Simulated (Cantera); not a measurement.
What does this Cantera script print?

```python
import numpy as np
import cantera as ct

gas_names = """
    Electron C C+ C- CF CF+ CF2 CF2+ CF3 CF3+ CF4 CH CH+ CHF3 CH2 CH2F2 CH3 CH3F CH4 C2 C2+ C2- C2F2
    C2F4 C2H C2HF C2H2,acetylene C2H2,vinylidene C2H3,vinyl C2H4 C2H5 C2H6 C3 C3H3,propargyl C3H4,allene
    C3H4,propyne C3H4,cyclo- C3H5,allyl C3H6,propylene C3H6,cyclo- C3H7,n-propyl C3H7,i-propyl C3H8 C4
    C4H2 C4H4,1,3-cyclo- C4H6,butadiene C4H6,2-butyne C4H6,cyclo- C4H8,1-butene C4H8,cis2-buten
    C4H8,tr2-butene C4H8,isobutene C4H8,cyclo- C4H9,n-butyl C4H9,i-butyl C4H9,s-butyl C4H9,t-butyl
    C4H10,isobutane C4H10,n-butane C5 C5H6,1,3cyclo- C5H8,cyclo- C5H10,1-pentene C5H10,cyclo-
    C5H11,pentyl C5H11,t-pentyl C5H12,n-pentane C5H12,i-pentane CH3C(CH3)2CH3 C6H2 C6H5,phenyl C6H6
    C6H10,cyclo- C6H12,1-hexene C6H12,cyclo- C6H13,n-hexyl C7H7,benzyl C7H8 C7H14,1-heptene
    C7H15,n-heptyl C7H16,n-heptane C8H8,styrene C8H10,ethylbenz C8H16,1-octene C8H17,n-octyl
    C8H18,isooctane C8H18,n-octane C9H19,n-nonyl C10H8,naphthale C10H21,n-decyl C12H9,o-bipheny
    C12H10,bipheny F F+ F- F2 H H+ H- HF H2 H2+ H2- H2F2 H3F3 H4F4 H5F5 H6F6 H7F7
""".split()
cond_names = """
    C(gr) C6H6(L) C7H8(L) C8H18(L),n-octa
""".split()


def load(file, names, dense=False):
    # The tables refer to 1 bar. Condensed volumes are neglected.
    table = {s.name: s for s in ct.Species.list_from_file(file)}
    out = []
    for n in names:
        d = dict(table[n].input_data)
        d["thermo"] = dict(d["thermo"], **{"reference-pressure": 1e5})
        if dense:
            d["equation-of-state"] = {"model": "constant-volume", "density": "1e6 g/cm^3"}
        out.append(ct.Species.from_dict(d))
    return out


gas = ct.Solution(thermo="ideal-gas", species=load("nasa_gas.yaml", gas_names))
cond = {s.name: ct.Solution(thermo="fixed-stoichiometry", species=[s], name=s.name)
        for s in load("nasa_condensed.yaml", cond_names, dense=True)}
atoms = {
    'CH3F': {'C': 1, 'H': 3, 'F': 1},
    'F2': {'F': 2},
}
top_T = {'C(gr)': 4500}  # K; cautious upper limits of use, not melting points


def equilibrate(T, P, feed):
    n = {}
    for name, mol in feed.items():
        for a, k in atoms[name].items():
            n[a] = n.get(a, 0.0) + k * mol
    gas.TPX = T, P, n
    mass = sum(n.values()) * gas.mean_molecular_weight
    gas.equilibrate("TP")
    valid = [c for c in cond.values() if c.min_temp <= T <= top_T.get(c.name, c.max_temp)]
    mix = ct.Mixture([(gas, mass / gas.mean_molecular_weight)] + [(c, 0.0) for c in valid])
    mix.T, mix.P = T, P
    mix.equilibrate("TP", solver="vcs", rtol=1e-11, max_steps=5000)
    return mix


results = []
feed = {'CH3F': 1, 'F2': 2.6}  # mol
P = 42  # Pa
for T in [2000, 2250, 2500, 2750, 3000, 3250, 3500, 3750, 4000, 4250, 4500, 4750, 5000]:
    mix = equilibrate(T, P, feed)
    results.append((T, P, feed, dict(zip(mix.species_names, mix.species_moles))))
    x = sorted(zip(gas.X, gas.species_names), reverse=True)
    print(f"T = {T:g} K  P = {P:g} Pa  gas = {mix.phase_moles(0):.4g} mol")
    print("   x: " + "  ".join(f"{s} {v:.3e}" for v, s in x if v > 1e-06))
    print("   condensed (mol): " + ("  ".join(f"{mix.phase(i).name} {mix.phase_moles(i):.4g}"
          for i in range(1, mix.n_phases) if mix.phase_moles(i) > 1e-12) or "none"))
```

It prints:

```
T = 2000 K  P = 42 Pa  gas = 4.779 mol
   x: HF 6.277e-01  F 1.865e-01  CF2 1.276e-01  CF4 5.502e-02  CF3 2.304e-03  CF 8.655e-04  H 8.714e-06  C2F2 1.033e-06
   condensed (mol): C(gr) 0.112
T = 2250 K  P = 42 Pa  gas = 5.849 mol
   x: HF 5.128e-01  F 4.218e-01  CF2 5.894e-02  CF 5.824e-03  CF4 3.001e-04  CF3 2.069e-04  H 1.619e-04  C3 1.547e-05  C 8.674e-06  C2F2 1.950e-06  C2 1.362e-06
   condensed (mol): C(gr) 0.6179
T = 2500 K  P = 42 Pa  gas = 6.161 mol
   x: F 4.843e-01  HF 4.838e-01  CF 1.582e-02  CF2 1.120e-02  H 3.141e-03  C3 1.183e-03  C 3.963e-04  C2 1.090e-04  H2 6.557e-06  CF3 6.372e-06  C5 3.522e-06  C2H 2.440e-06  C2F2 1.147e-06
   condensed (mol): C(gr) 0.8077
T = 2750 K  P = 42 Pa  gas = 6.737 mol
   x: F 4.778e-01  HF 4.089e-01  H 3.602e-02  C3 3.336e-02  CF 2.937e-02  C 8.450e-03  C2 3.431e-03  CF2 2.079e-03  C5 2.361e-04  H2 1.164e-04  C2H 1.038e-04  C4 4.880e-05  C2HF 3.611e-06  C2H2,acetylene 2.894e-06  CH 1.316e-06
   condensed (mol): none
T = 3000 K  P = 42 Pa  gas = 7.903 mol
   x: F 5.402e-01  HF 2.254e-01  H 1.533e-01  C 3.580e-02  C3 1.939e-02  CF 1.854e-02  C2 6.640e-03  H2 3.959e-04  CF2 2.198e-04  C2H 1.442e-04  C5 3.122e-05  C4 1.943e-05  CH 6.555e-06  C2H2,acetylene 2.167e-06  CF+ 1.124e-06  Electron 1.056e-06
   condensed (mol): none
T = 3250 K  P = 42 Pa  gas = 9.407 mol
   x: F 5.866e-01  H 2.538e-01  C 7.862e-02  HF 6.451e-02  CF 7.932e-03  C2 4.857e-03  C3 3.306e-03  H2 2.626e-04  C2H 3.880e-05  CF2 2.030e-05  CH 8.021e-06  CF+ 3.099e-06  Electron 3.091e-06  C4 1.575e-06
   condensed (mol): none
T = 3500 K  P = 42 Pa  gas = 10.01 mol
   x: F 6.021e-01  H 2.843e-01  C 9.441e-02  HF 1.530e-02  CF 2.235e-03  C2 1.389e-03  C3 1.655e-04  H2 9.736e-05  Electron 6.165e-06  CF+ 5.503e-06  CH 4.240e-06  C2H 3.425e-06  CF2 1.469e-06
   condensed (mol): none
T = 3750 K  P = 42 Pa  gas = 10.15 mol
   x: F 6.063e-01  H 2.915e-01  C 9.713e-02  HF 4.011e-03  CF 6.431e-04  C2 3.615e-04  H2 3.552e-05  Electron 1.234e-05  C3 8.337e-06  CF+ 7.180e-06  C+ 5.180e-06  CH 1.990e-06
   condensed (mol): none
T = 4000 K  P = 42 Pa  gas = 10.18 mol
   x: F 6.073e-01  H 2.933e-01  C 9.773e-02  HF 1.216e-03  CF 2.108e-04  C2 1.072e-04  Electron 2.946e-05  C+ 2.258e-05  H2 1.422e-05  CF+ 6.859e-06
   condensed (mol): none
T = 4250 K  P = 42 Pa  gas = 10.2 mol
   x: F 6.076e-01  H 2.938e-01  C 9.786e-02  HF 4.213e-04  CF 7.822e-05  Electron 7.559e-05  C+ 6.982e-05  C2 3.632e-05  H2 6.288e-06  CF+ 5.545e-06
   condensed (mol): none
T = 4500 K  P = 42 Pa  gas = 10.2 mol
   x: F 6.077e-01  H 2.940e-01  C 9.780e-02  Electron 1.856e-04  C+ 1.803e-04  HF 1.638e-04  CF 3.228e-05  C2 1.382e-05  CF+ 4.339e-06  H2 3.035e-06  H+ 1.002e-06
   condensed (mol): none
T = 4750 K  P = 42 Pa  gas = 10.2 mol
   x: F 6.076e-01  H 2.939e-01  C 9.756e-02  Electron 4.222e-04  C+ 4.157e-04  HF 7.016e-05  CF 1.457e-05  C2 5.801e-06  CF+ 3.432e-06  H+ 3.193e-06  H2 1.580e-06
   condensed (mol): none
T = 5000 K  P = 42 Pa  gas = 10.21 mol
   x: F 6.073e-01  H 2.938e-01  C 9.706e-02  Electron 8.904e-04  C+ 8.786e-04  HF 3.266e-05  H+ 9.059e-06  CF 7.086e-06  CF+ 2.767e-06  C2 2.638e-06
   condensed (mol): none
```

Method: chemical equilibrium by Gibbs-energy minimisation in Cantera with the NASA 1993 tables (ideal gas, pure condensed phases). Gases not in the tables: C2F6 and larger saturated fluorocarbons.
